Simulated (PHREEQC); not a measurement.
Consider water at 25 °C with 0.0075 mol/kgw CuCl2 and 0.00085 mol/kgw Na2SO4. Closed to the air; pH follows from the charge balance.

Computed with PHREEQC (ion-association model, wateq4f.dat).

Q: Give the saturation index SI = log(IAP/K) of Chalcanthite (CuSO4:5H2O), Atacamite (Cu2(OH)3Cl), Tenorite (CuO), Antlerite (Cu3(OH)4SO4), Cu(OH)2 (Cu(OH)2), Brochantite (Cu4(OH)6SO4), before anything precipitates. Which could form?

A: Chalcanthite -3.24; Atacamite +0.51; Tenorite -0.33; Antlerite +0.42; Cu(OH)2 -1.35; Brochantite +0.66. Supersaturated: Atacamite, Antlerite, Brochantite. (pH 4.84.)

A positive SI says that a solid can form, not how fast.
